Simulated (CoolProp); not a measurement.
A single-stage vapour-compression cycle with the fluid: evaporating at 281.15 K (dew point), condensing at 314.15 K (bubble point), superheat 2 K, subcooling 0 K, compressor efficiency 0.8, no pressure losses. The same conditions are run with several fluids, on thermodynamics alone (safety and materials aside).

Model: reference Helmholtz-energy equation of state of each fluid (R404A: Lemmon 2003; R1123: Akasaka 2020; C3F8 (R218): Lemmon 2006; cis-2-butene: Lemmon 2005; R1336mzz(Z): McLinden 2020; n-pentane: Thol 2019), in CoolProp. Blends and air are pseudo-pure fits.

```json
[
 {"fluid": "R404A", "cooling COP": "…", "pressure ratio": "2.44", "discharge temperature (K)": "323.7", "refrigerating effect (kJ/kg)": "110", "volumetric capacity (kJ/m³)": "…"},
 {"fluid": "R1123", "cooling COP": "…", "pressure ratio": "…", "discharge temperature (K)": "328.7", "refrigerating effect (kJ/kg)": "108", "volumetric capacity (kJ/m³)": "6540"},
 {"fluid": "C3F8 (R218)", "cooling COP": "4.47", "pressure ratio": "2.45", "discharge temperature (K)": "314.1", "refrigerating effect (kJ/kg)": "…", "volumetric capacity (kJ/m³)": "2480"},
 {"fluid": "cis-2-butene", "cooling COP": "6.05", "pressure ratio": "2.92", "discharge temperature (K)": "326.0", "refrigerating effect (kJ/kg)": "339", "volumetric capacity (kJ/m³)": "1000"},
 {"fluid": "R1336mzz(Z)", "cooling COP": "5.89", "pressure ratio": "…", "discharge temperature (K)": "314.1", "refrigerating effect (kJ/kg)": "137", "volumetric capacity (kJ/m³)": "353"},
 {"fluid": "n-pentane", "cooling COP": "6.01", "pressure ratio": "…", "discharge temperature (K)": "315.9", "refrigerating effect (kJ/kg)": "306", "volumetric capacity (kJ/m³)": "333"}
]
```

Question: Fill in the missing entries.

Answer: 
- R404A, cooling COP: 5.03
- R404A, volumetric capacity (kJ/m³): 4250
- R1123, cooling COP: 4.69
- R1123, pressure ratio: 2.27
- C3F8 (R218), refrigerating effect (kJ/kg): 48.9
- R1336mzz(Z), pressure ratio: 3.68
- n-pentane, pressure ratio: 3.44

The compression ends wet for: C3F8 (R218); R1336mzz(Z).
